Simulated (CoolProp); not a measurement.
The fluid at 390.02 K and 0.0818 MPa expands adiabatically to 0.00668 MPa with isentropic efficiency 0.9. The same conditions are run with several fluids, on thermodynamics alone (safety and materials aside).

Computed with CoolProp (reference Helmholtz-energy equation of state of each fluid (1,2-dichloroethane: Thol 2015; dry air: Lemmon 2000; methane: Setzmann 1991; isopentane: Lemmon 2006; ammonia: Gao 2020)). Blends and air are pseudo-pure fits.

```csv
fluid,work (kJ/kg),final temperature (K),final density (kg/m³)
"1,2-dichloroethane",65.1,314.0,0.254
dry air,180,210.6,0.111
methane,349,236.8,0.0544
isopentane,93.6,341.4,0.170
ammonia,326,235.4,0.0582
```
